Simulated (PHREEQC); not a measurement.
Consider water at 64 °C with 0.0032 mol NiSO4, 0.0025 mol CuCl2, 0.0016 mol NaF and 0.26 mol Na2SO4 per kg of water. It is in equilibrium with CO2 at log p = -3.4 (atm). Otherwise closed; pH follows from the charge balance.

The numbers come from PHREEQC with the ion-association model, wateq4f.dat.

Question: Give the saturation index SI = log(IAP/K) of CuF2:2H2O (CuF2:2H2O), Mirabilite (Na2SO4:10H2O), before anything precipitates. Which could form?

Answer: CuF2:2H2O -4.95; Mirabilite -3.12. All of them are undersaturated. (pH 5.51.)

Constants without temperature data keep their 25 °C values here.

A positive SI says that a solid can form, not how fast.
